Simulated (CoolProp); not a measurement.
A single-stage vapour-compression cycle with the fluid: evaporating at 248.15 K (dew point), condensing at 270.15 K (bubble point), superheat 0 K, subcooling 0 K, compressor efficiency 0.75, no pressure losses. The same conditions are run with several fluids, on thermodynamics alone (safety and materials aside).

Model: reference Helmholtz-energy equation of state of each fluid (sulfur dioxide: Gao 2016; CF3OCH3 (HFE-143m): Akasaka 2012; R1123: Akasaka 2020; CH3F (R41): Lemmon 2006; ethane: Bücker 2006; R410A: Lemmon 2003), in CoolProp. Blends and air are pseudo-pure fits.

```tsv
fluid	cooling COP	pressure ratio	discharge temperature (K)	refrigerating effect (kJ/kg)	volumetric capacity (kJ/m³)
sulfur dioxide	7.74	2.78	326.8	(withheld)	582
CF3OCH3 (HFE-143m)	7.75	2.42	279.4	185	898
R1123	7.45	(withheld)	283.0	166	3560
CH3F (R41)	7.27	1.94	297.0	(withheld)	6650
ethane	6.90	1.80	285.5	308	6870
R410A	(withheld)	2.21	289.8	217	2770
```

Q: What belongs in the gaps?

A: 
- sulfur dioxide, refrigerating effect (kJ/kg): 373
- R1123, pressure ratio: 2.06
- CH3F (R41), refrigerating effect (kJ/kg): 343
- R410A, cooling COP: 7.59
